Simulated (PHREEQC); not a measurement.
## Silver or lead bath: an equilibrium model

Dissolve 0.011 mol/kgw PbCl2, 0.0099 mol/kgw KBr and 0.22 mol/kgw Na2SO4 at 20 °C. Closed to the air; pH follows from the charge balance.

Computed with PHREEQC (ion-association model, phreeqc.dat).

**Question.** Give the saturation index SI = log(IAP/K) of Sylvite (KCl), Anglesite (PbSO4), before anything precipitates. Which could form?

**Answer.** Sylvite -5.00; Anglesite +2.88. Supersaturated: Anglesite. (pH 5.82.)
